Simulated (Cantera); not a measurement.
An isothermal, constant-pressure homogeneous reactor starts with 1.75 % C₂H₄, 10.5 % O₂, 87.7 % N₂, equivalence ratio 0.50, at 1200 K and 6.10 bar.

Cantera simulation using GRI-Mech 3.0 (53 species, 325 reactions); the numbers are that mechanism's predictions, not measurements. GRI-Mech 3.0 was tuned for natural gas; its chemistry of ethylene as a main component is partial and can be far from experiment. The temperature is held fixed by assumption; the heat of reaction is taken as removed at once.

One state of this run: x C₂H₄ = <1e-12; x O₂ = 0.0527; x C₂H₆ = <1e-12; x NO = 7.81e-9; x O = 2.17e-8. x: mole fraction; the columns are a selection and need not sum to one.

Which value of t (s) does it belong to?
A) 0.164
B) 0.0145
C) 20.8
D) 0.549

A, 0.164
